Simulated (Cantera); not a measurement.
A perfectly stirred reactor is fed with C2H4 : O2 : N2 = 0.0047 : 0.0049 : 1 (molar parts), at 0.950 bar; it is held at 973 K, and followed from long to short residence time.

Model: GRI-Mech 3.0 (53 species, 325 reactions), integrated in Cantera. GRI-Mech 3.0 was tuned for natural gas; its chemistry of ethylene as a main component is partial and can be far from experiment.

**Question.** Predict: x(C2H4) at τ = 26.0 s; x(O2) at τ = 26.0 s; x(CH4) at τ = 26.0 s; x(C2H4) at τ = 99.0 ms; x(O2) at τ = 99.0 ms; x(CH4) at τ = 99.0 ms; x(HCO) at τ = 99.0 ms.

**Answer.** 
| Quantity | Result |
|---|---|
| x(C2H4) at τ = 26.0 s | 0.00108 |
| x(O2) at τ = 26.0 s | 0.000257 |
| x(CH4) at τ = 26.0 s | 0.000890 |
| x(C2H4) at τ = 99.0 ms | 0.00283 |
| x(O2) at τ = 99.0 ms | 0.00220 |
| x(CH4) at τ = 99.0 ms | 0.000129 |
| x(HCO) at τ = 99.0 ms | 3.29e-8 |
